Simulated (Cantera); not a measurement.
Cantera with NASA thermochemical tables; ideal gases at 1 bar, condensed phases pure. Values are per mole of reaction as written; species without (g) are pure solids or liquids, kept so even where they would boil at 1 bar.

N(g) + 3 H(g) + HCl(g) → NH₄Cl

```csv
T (K),ΔH° (kJ),ΔS° (J/K),ΔG° (kJ),log10 K
300,(withheld),(withheld),(withheld),(withheld)
398,(withheld),(withheld),(withheld),(withheld)
498,-1348.0,-588.7,-1054.8,110.64
598,(withheld),(withheld),(withheld),(withheld)
698,(withheld),(withheld),(withheld),(withheld)
```

What belongs in the gaps?


- 300, ΔH° (kJ): -1349.0
- 300, ΔS° (J/K): -589.5
- 300, ΔG° (kJ): -1172.1
- 300, log10 K: 204.08
- 398, ΔH° (kJ): -1350.7
- 398, ΔS° (J/K): -594.6
- 398, ΔG° (kJ): -1114.0
- 398, log10 K: 146.21
- 598, ΔH° (kJ): -1349.7
- 598, ΔS° (J/K): -591.8
- 598, ΔG° (kJ): -995.8
- 598, log10 K: 86.98
- 698, ΔH° (kJ): -1350.2
- 698, ΔS° (J/K): -592.7
- 698, ΔG° (kJ): -936.5
- 698, log10 K: 70.08
